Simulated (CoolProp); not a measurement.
A simple Rankine cycle with acetone: condensing at 294.15 K, boiler at 1.8 MPa, turbine inlet 452.7 K, turbine efficiency 0.9, pump efficiency 0.8, no recuperator. Each further row changes one setting.

The numbers come from the reference Helmholtz-energy equation of state, Lemmon 2006 in CoolProp. It is a short technical equation, of lower accuracy than the large ones.

```json
[
 {"case": "as stated", "thermal efficiency (%)": "24.2", "net work (kJ/kg)": "171", "heat in (kJ/kg)": "706", "turbine exit temperature (K)": "294.1", "volume ratio over the turbine": "61.9"},
 {"case": "turbine inlet 472.7 K", "thermal efficiency (%)": "24.8", "net work (kJ/kg)": "187", "heat in (kJ/kg)": "756", "turbine exit temperature (K)": "315.9", "volume ratio over the turbine": "59.6"},
 {"case": "condensing temperature 286.15 K", "thermal efficiency (%)": "25.4", "net work (kJ/kg)": "184", "heat in (kJ/kg)": "723", "turbine exit temperature (K)": "286.2", "volume ratio over the turbine": "86.8"},
 {"case": "boiler pressure 1.26 MPa", "thermal efficiency (%)": "23.2", "net work (kJ/kg)": "170", "heat in (kJ/kg)": "735", "turbine exit temperature (K)": "313.0", "volume ratio over the turbine": "40.7"},
 {"case": "turbine efficiency 0.8", "thermal efficiency (%)": "21.5", "net work (kJ/kg)": "152", "heat in (kJ/kg)": "706", "turbine exit temperature (K)": "305.7", "volume ratio over the turbine": "65.0"}
]
```

The expansion ends wet for: as stated; condensing temperature 286.15 K.
